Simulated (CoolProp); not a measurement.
A single-stage vapour-compression cycle with CHF3 (R23): evaporating at 257.15 K (dew point), condensing at 288.15 K (bubble point), superheat 5 K, subcooling 5 K, compressor efficiency 0.6, no pressure losses. Each further row changes one setting.

Values from CoolProp's reference Helmholtz-energy equation of state, Penoncello 2003.

```
case                              cooling COP  pressure ratio  discharge temperature (K)  refrigerating effect (kJ/kg)  volumetric capacity (kJ/m³)
--------------------------------  -----------  --------------  -------------------------  ----------------------------  ---------------------------
as stated                                3.64            2.33                      322.8                           129                         8480
evaporating temperature 262.15 K         4.53            2.01                      317.0                           129                         9980
condensing temperature 283.15 K          4.62            2.06                      313.3                           138                         9090
subcooling 10 K                          3.92            2.33                      322.8                           139                         9140
superheat 15 K                           3.61            2.33                      335.5                           140                         8440
compressor efficiency 0.5                3.04            2.33                      329.1                           129                         8480
```
